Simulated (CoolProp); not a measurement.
A single-stage vapour-compression cycle with R1123: evaporating at 255.15 K (dew point), condensing at 280.15 K (bubble point), superheat 5 K, subcooling 8 K, compressor efficiency 0.65, no pressure losses. Each further row changes one setting.

Computed with CoolProp (reference Helmholtz-energy equation of state, Akasaka 2020).

| case | cooling COP | pressure ratio | discharge temperature (K) | refrigerating effect (kJ/kg) | volumetric capacity (kJ/m³) |
|---|---|---|---|---|---|
| as stated | 6.07 | 2.15 | 302.0 | 170 | 4510 |
| evaporating temperature 260.15 K | 7.89 | 1.82 | 298.3 | … | 5390 |
| condensing temperature 275.15 K | … | … | … | 178 | 4710 |
| subcooling 13 K | 6.33 | 2.15 | 302.0 | 178 | 4710 |
| superheat 15 K | 6.03 | 2.15 | 312.5 | … | 4490 |
| compressor efficiency 0.55 | 5.13 | 2.15 | 307.1 | 170 | 4510 |

Q: Complete the blanks.

A: 
- evaporating temperature 260.15 K, refrigerating effect (kJ/kg): 173
- condensing temperature 275.15 K, cooling COP: 7.79
- condensing temperature 275.15 K, pressure ratio: 1.87
- condensing temperature 275.15 K, discharge temperature (K): 294.1
- superheat 15 K, refrigerating effect (kJ/kg): 179
